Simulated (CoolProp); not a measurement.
A single-stage vapour-compression cycle with the fluid: evaporating at 300.15 K (dew point), condensing at 362.15 K (bubble point), superheat 0 K, subcooling 8 K, compressor efficiency 0.65, no pressure losses. The same conditions are run with several fluids, on thermodynamics alone (safety and materials aside).

The numbers come from the reference Helmholtz-energy equation of state of each fluid (1-butene: Lemmon 2005; trans-2-butene: Lemmon 2005; CF3OCH3 (HFE-143m): Akasaka 2012; R141b: Lemmon 2006; n-pentane: Thol 2019; n-perfluorohexane: Gao 2022) in CoolProp.

| fluid | cooling COP | pressure ratio | discharge temperature (K) | refrigerating effect (kJ/kg) | volumetric capacity (kJ/m³) |
|---|---|---|---|---|---|
| 1-butene | 2.36 | 4.56 | ? | 223 | 1740 |
| trans-2-butene | 2.42 | 4.84 | ? | 244 | ? |
| CF3OCH3 (HFE-143m) | 1.97 | 4.38 | ? | 88.5 | 2580 |
| R141b | 2.62 | ? | ? | 160 | 657 |
| n-pentane | 2.45 | ? | 362.1 | 232 | 511 |
| n-perfluorohexane | 1.70 | 8.30 | 362.1 | ? | 150 |

Question: Fill in the missing entries.

Answer: 
- 1-butene, discharge temperature (K): 373.2
- trans-2-butene, discharge temperature (K): 373.7
- trans-2-butene, volumetric capacity (kJ/m³): 1480
- CF3OCH3 (HFE-143m), discharge temperature (K): 374.0
- R141b, pressure ratio: 6.21
- R141b, discharge temperature (K): 382.5
- n-pentane, pressure ratio: 6.24
- n-perfluorohexane, refrigerating effect (kJ/kg): 33.5

The compression ends wet for: n-pentane; n-perfluorohexane.
